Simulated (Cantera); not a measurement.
Cantera with NASA thermochemical tables; ideal gases at 1 bar, condensed phases pure. Values are per mole of reaction as written; species without (g) are pure solids or liquids, kept so even where they would boil at 1 bar.

**Question.** Between 350 and 750 K, where is each reaction favourable under standard conditions?
- Ti + 4 NH4Cl ⇌ 4 NH3(g) + 2 H2(g) + TiCl4(g)

**Answer.** 
- Ti + 4 NH4Cl ⇌ 4 NH3(g) + 2 H2(g) + TiCl4(g): ΔG° is -30 kJ at 350 K and -388 kJ at 750 K; it stays negative (K > 1). ΔH° is 250 kJ and ΔS° 850 J/K at 750 K.
